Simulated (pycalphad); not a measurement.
**Phase fields of Fe-Mg as a text map**

Source of the numbers: pycalphad with the COST 507 light-alloy database (1999); pressure 1 atm. No gas phase is included, though pure Mg would boil below 1650 K. The database dates from 1999; later assessments differ in places, in temperatures and in the compounds included. Kinetics are ignored, which matters at the lower temperatures.

Columns run from 0.2 at.% Mg, then 2 to 98 at.% in steps of 2, to 99.8 at.%; rows are temperatures in K.

```
 1650 abbbbbbbbbbbbbbbbbbbbbbbbbbbbbbbbbbbbbbbbbbbbbbbbbc
 1607 abbbbbbbbbbbbbbbbbbbbbbbbbbbbbbbbbbbbbbbbbbbbbbbbbc
 1563 abbbbbbbbbbbbbbbbbbbbbbbbbbbbbbbbbbbbbbbbbbbbbbbbbc
 1520 abbbbbbbbbbbbbbbbbbbbbbbbbbbbbbbbbbbbbbbbbbbbbbbbbc
 1477 abbbbbbbbbbbbbbbbbbbbbbbbbbbbbbbbbbbbbbbbbbbbbbbbbc
 1433 abbbbbbbbbbbbbbbbbbbbbbbbbbbbbbbbbbbbbbbbbbbbbbbbbc
 1390 abbbbbbbbbbbbbbbbbbbbbbbbbbbbbbbbbbbbbbbbbbbbbbbbbc
 1347 bbbbbbbbbbbbbbbbbbbbbbbbbbbbbbbbbbbbbbbbbbbbbbbbbbc
 1303 bbbbbbbbbbbbbbbbbbbbbbbbbbbbbbbbbbbbbbbbbbbbbbbbbbb
 1260 bbbbbbbbbbbbbbbbbbbbbbbbbbbbbbbbbbbbbbbbbbbbbbbbbbb
 1217 bbbbbbbbbbbbbbbbbbbbbbbbbbbbbbbbbbbbbbbbbbbbbbbbbbb
 1173 ddddddddddddddddddddddddddddddddddddddddddddddddddd
 1130 ddddddddddddddddddddddddddddddddddddddddddddddddddd
 1087 ddddddddddddddddddddddddddddddddddddddddddddddddddd
 1043 ddddddddddddddddddddddddddddddddddddddddddddddddddd
 1000 ddddddddddddddddddddddddddddddddddddddddddddddddddd
  957 ddddddddddddddddddddddddddddddddddddddddddddddddddd
  913 eeeeeeeeeeeeeeeeeeeeeeeeeeeeeeeeeeeeeeeeeeeeeeeeeee
  870 eeeeeeeeeeeeeeeeeeeeeeeeeeeeeeeeeeeeeeeeeeeeeeeeeee
  827 eeeeeeeeeeeeeeeeeeeeeeeeeeeeeeeeeeeeeeeeeeeeeeeeeee
  783 eeeeeeeeeeeeeeeeeeeeeeeeeeeeeeeeeeeeeeeeeeeeeeeeeee
  740 eeeeeeeeeeeeeeeeeeeeeeeeeeeeeeeeeeeeeeeeeeeeeeeeeee
  697 eeeeeeeeeeeeeeeeeeeeeeeeeeeeeeeeeeeeeeeeeeeeeeeeeee
  653 eeeeeeeeeeeeeeeeeeeeeeeeeeeeeeeeeeeeeeeeeeeeeeeeeee
  610 eeeeeeeeeeeeeeeeeeeeeeeeeeeeeeeeeeeeeeeeeeeeeeeeeee
  567 eeeeeeeeeeeeeeeeeeeeeeeeeeeeeeeeeeeeeeeeeeeeeeeeeee
  523 eeeeeeeeeeeeeeeeeeeeeeeeeeeeeeeeeeeeeeeeeeeeeeeeeee
  480 eeeeeeeeeeeeeeeeeeeeeeeeeeeeeeeeeeeeeeeeeeeeeeeeeee
  437 eeeeeeeeeeeeeeeeeeeeeeeeeeeeeeeeeeeeeeeeeeeeeeeeeee
  393 eeeeeeeeeeeeeeeeeeeeeeeeeeeeeeeeeeeeeeeeeeeeeeeeeee
  350 eeeeeeeeeeeeeeeeeeeeeeeeeeeeeeeeeeeeeeeeeeeeeeeeeee
```

Key: a = fcc; b = fcc + liquid; c = liquid; d = bcc + liquid; e = bcc + hcp.
